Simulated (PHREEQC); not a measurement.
Dissolve 0.23 mol/kgw KOH and 0.00014 mol/kgw H4SiO4 at 90 °C. Closed to the air; pH follows from the charge balance.

All values are PHREEQC results (ion-association model, phreeqc.dat), not measurements.

### Question
Give the saturation index SI = log(IAP/K) of Chalcedony (SiO2), Quartz (SiO2), SiO2(a) (SiO2), before anything precipitates. Which could form?

### Answer
Chalcedony -3.87; Quartz -3.61; SiO2(a) -4.53. All of them are undersaturated. (pH 11.59.)

Constants without temperature data keep their 25 °C values here.
